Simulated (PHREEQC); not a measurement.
0.73 g of hydrous ferric oxide (600 m²/g; 0.2 weak and 0.005 strong sites per Fe, Dzombak-Morel constants, diffuse double layer) in 1 kg of water with 0.3 mol/kgw of an inert sodium salt and 0.0043 mol/kgw CuCl2, at 25 °C; the pH is set by adding NaOH or the inert anion's acid. Oxygen alone is held at its pressure in air (log pO2 = -0.68). CO2 from the air is kept out. No solid was allowed to form.

Computed with PHREEQC (ion-association model, wateq4f.dat).

| pH | Cu sorbed (%) | surface charge σ (C/m²) | surface potential ψ (mV) |
|---|---|---|---|
| 4 | 1.6 | 0.350 | 122 |
| 4.5 | 7.3 | 0.327 | 119 |
| 5 | 22.5 | 0.317 | [?] |
| 5.5 | 33.6 | 0.335 | 120 |
| 6 | 37.2 | 0.352 | 123 |
| 6.5 | [?] | 0.358 | 123 |
| 7 | 37.9 | 0.352 | 123 |
| 7.5 | 36.8 | 0.331 | 120 |
| 8 | 34.0 | 0.279 | [?] |
| 8.5 | [?] | 0.200 | 95 |
| 9 | 25.9 | [?] | 73 |
| 9.5 | 22.9 | 0.070 | [?] |
| 10 | 20.7 | 0.028 | 22 |
| 10.5 | 18.9 | -0.006 | -5 |
| 11 | 17.0 | -0.043 | -32 |
| 11.5 | 14.5 | [?] | [?] |
| 12 | 10.9 | -0.158 | -82 |

Q: Complete the blanks.

A: 
- 5, surface potential ψ (mV): 117
- 6.5, Cu sorbed (%): 38.0
- 8, surface potential ψ (mV): 111
- 8.5, Cu sorbed (%): 29.8
- 9, surface charge σ (C/m²): 0.126
- 9.5, surface potential ψ (mV): 48
- 11.5, surface charge σ (C/m²): -0.090
- 11.5, surface potential ψ (mV): -58

Along this series the solution becomes supersaturated in solids that the run did not let form, among them Tenorite, Atacamite. Complexes and solids missing from the database can't appear. The database's constant for dissolved Cu(OH)2 is higher than later reviews accept.
